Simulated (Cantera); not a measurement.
A perfectly stirred reactor is fed with 10.1 % C₂H₄, 18.9 % O₂, 71.0 % N₂, at 4.93 atm; it is adiabatic with a 673 K inlet, and is followed from long to short residence time, starting on the burning branch (τ in s: 0.057, 0.026, 0.011, 0.0052, 0.0023, 0.001, 0.00047, 0.00021, 9.5e-05, 4.3e-05, 1.9e-05, 8.7e-06).

Detailed kinetics in Cantera: GRI-Mech 3.0 (53 species, 325 reactions). GRI-Mech 3.0 was tuned for natural gas; its chemistry of ethylene as a main component is partial and can be far from experiment.

x: mole fraction; the columns are a selection and need not sum to one.

```json
[
 {"τ (s)": "0.057", "T (K)": "2405", "x C₂H₄": "7.98e-7", "x O₂": "2.52e-5", "x HCO": "2.48e-7", "x CH₄": "7.40e-6", "x H₂O₂": "6.09e-9", "x OH": "0.000703"},
 {"τ (s)": "0.026", "T (K)": "2403", "x C₂H₄": "[?]", "x O₂": "[?]", "x HCO": "[?]", "x CH₄": "[?]", "x H₂O₂": "[?]", "x OH": "[?]"},
 {"τ (s)": "0.011", "T (K)": "2399", "x C₂H₄": "3.43e-6", "x O₂": "7.49e-5", "x HCO": "3.54e-7", "x CH₄": "2.18e-5", "x H₂O₂": "1.07e-8", "x OH": "0.000876"},
 {"τ (s)": "0.0052", "T (K)": "2394", "x C₂H₄": "6.35e-6", "x O₂": "0.000128", "x HCO": "4.67e-7", "x CH₄": "3.09e-5", "x H₂O₂": "1.54e-8", "x OH": "0.00102"},
 {"τ (s)": "0.0023", "T (K)": "2387", "x C₂H₄": "1.21e-5", "x O₂": "0.000229", "x HCO": "6.87e-7", "x CH₄": "4.16e-5", "x H₂O₂": "2.40e-8", "x OH": "0.00124"},
 {"τ (s)": "0.0010", "T (K)": "2377", "x C₂H₄": "2.30e-5", "x O₂": "0.000413", "x HCO": "1.11e-6", "x CH₄": "5.35e-5", "x H₂O₂": "3.84e-8", "x OH": "0.00153"},
 {"τ (s)": "0.00047", "T (K)": "2365", "x C₂H₄": "4.16e-5", "x O₂": "0.000710", "x HCO": "1.81e-6", "x CH₄": "6.72e-5", "x H₂O₂": "5.85e-8", "x OH": "0.00183"},
 {"τ (s)": "0.00021", "T (K)": "2349", "x C₂H₄": "[?]", "x O₂": "[?]", "x HCO": "[?]", "x CH₄": "[?]", "x H₂O₂": "[?]", "x OH": "[?]"},
 {"τ (s)": "9.5e-5", "T (K)": "2327", "x C₂H₄": "0.000161", "x O₂": "0.00237", "x HCO": "5.91e-6", "x CH₄": "0.000126", "x H₂O₂": "1.46e-7", "x OH": "0.00249"},
 {"τ (s)": "4.3e-5", "T (K)": "2295", "x C₂H₄": "0.000341", "x O₂": "0.00453", "x HCO": "1.14e-5", "x CH₄": "0.000190", "x H₂O₂": "2.47e-7", "x OH": "0.00276"},
 {"τ (s)": "1.9e-5", "T (K)": "2234", "x C₂H₄": "0.000823", "x O₂": "0.00935", "x HCO": "2.37e-5", "x CH₄": "0.000318", "x H₂O₂": "4.72e-7", "x OH": "0.00289"},
 {"τ (s)": "8.7e-6", "T (K)": "2092", "x C₂H₄": "0.00266", "x O₂": "0.0223", "x HCO": "5.27e-5", "x CH₄": "0.000729", "x H₂O₂": "1.16e-6", "x OH": "0.00246"}
]
```

Problem. What belongs in the gaps?

Solution. 
- 0.026, x C₂H₄: 1.63e-6
- 0.026, x O₂: 4.12e-5
- 0.026, x HCO: 2.82e-7
- 0.026, x CH₄: 1.31e-5
- 0.026, x H₂O₂: 7.61e-9
- 0.026, x OH: 0.000765
- 0.00021, x C₂H₄: 8.03e-5
- 0.00021, x O₂: 0.00129
- 0.00021, x HCO: 3.21e-6
- 0.00021, x CH₄: 8.93e-5
- 0.00021, x H₂O₂: 9.18e-8
- 0.00021, x OH: 0.00218
